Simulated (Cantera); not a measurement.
Cantera run, input and output.

```python
import numpy as np
import cantera as ct

gas = ct.Solution("gri30.yaml")
gas.TPX = 700, 61000, {'C2H4': 1, 'O2': 2.73, 'N2': 10.3}
flame = ct.FreeFlame(gas, width=0.057)
flame.set_refine_criteria(ratio=3, slope=0.08, curve=0.16)
flame.transport_model = "unity-Lewis-number"
flame.solve(loglevel=0, auto=True)
z, T = flame.grid, flame.T
thick = (T[-1] - T[0]) / np.gradient(T, z).max()
show = ['C2H4', 'O2', 'O', 'C2H2', 'H', 'CH2CO']
print(f"laminar burning velocity  {flame.velocity[0] * 100:.3f} cm/s")
print(f"burnt temperature         {T[-1]:.1f} K")
print(f"thermal thickness         {thick * 1e3:.4f} mm")
print(f"grid points               {len(z)}")
z0 = z[flame.heat_release_rate.argmax()]
print(f"{'z/mm':>9s}{'T/K':>9s}{'u/(m/s)':>9s}" + "".join(f"{s:>11s}" for s in show))
rows = []
for k in (-3, -2, -1.5, -1, -0.5, -0.25, 0, 0.25, 0.5, 1, 2, 4, 8):
    zz = z0 + k * thick
    rows.append([k * thick, np.interp(zz, z, T), np.interp(zz, z, flame.velocity),
                 *(np.interp(zz, z, flame.X[gas.species_index(s)]) for s in show)])
    print(f"{rows[-1][0] * 1e3:9.3f}{rows[-1][1]:9.1f}{rows[-1][2]:9.3f}" + "".join(f"{x:11.3e}" for x in rows[-1][3:]))
```

It prints:

```
laminar burning velocity  264.661 cm/s
burnt temperature         2529.4 K
thermal thickness         0.3804 mm
grid points               164
     z/mm      T/K  u/(m/s)       C2H4         O2          O       C2H2          H      CH2CO
   -1.141    700.0    2.647  7.127e-02  1.946e-01  5.939e-12  8.751e-08  4.930e-12  1.532e-07
   -0.761    700.7    2.649  7.124e-02  1.945e-01  6.641e-10  1.624e-06  5.939e-10  2.845e-06
   -0.571    703.2    2.659  7.108e-02  1.942e-01  7.646e-09  7.688e-06  7.246e-09  1.349e-05
   -0.380    724.5    2.742  6.980e-02  1.919e-01  1.468e-07  6.034e-05  1.776e-07  1.065e-04
   -0.190    998.2    3.831  5.287e-02  1.619e-01  2.203e-05  7.991e-04  1.076e-04  1.430e-03
   -0.095   1416.1    5.575  2.624e-02  1.142e-01  4.022e-04  2.187e-03  1.753e-03  3.115e-03
    0.000   1810.9    7.313  5.349e-03  6.698e-02  2.186e-03  2.437e-03  7.133e-03  1.989e-03
    0.095   1998.9    8.143  3.627e-04  4.063e-02  6.073e-03  5.483e-04  1.377e-02  4.389e-04
    0.190   2046.0    8.339  1.154e-05  3.071e-02  9.280e-03  3.629e-05  1.795e-02  4.820e-05
    0.380   2078.5    8.458  1.057e-08  2.520e-02  1.074e-02  7.708e-08  2.121e-02  3.475e-07
    0.761   2121.7    8.607  1.333e-13  2.249e-02  1.039e-02  2.671e-12  2.119e-02  6.775e-11
    1.522   2181.4    8.808  1.840e-17  2.083e-02  9.108e-03  6.829e-16  1.812e-02  3.814e-14
    3.044   2262.9    9.079  2.974e-24  1.875e-02  7.281e-03  6.874e-20  1.387e-02  3.803e-18
```

Computed with Cantera and GRI-Mech 3.0 (53 species, 325 reactions). GRI-Mech 3.0 was tuned for natural gas; its chemistry of ethylene as a main component is partial and can be far from experiment. Unity Lewis numbers drop preferential diffusion, which matters most where H2 and H carry the flame. Burning velocities carry a grid error of a few per cent, more on coarse grids.
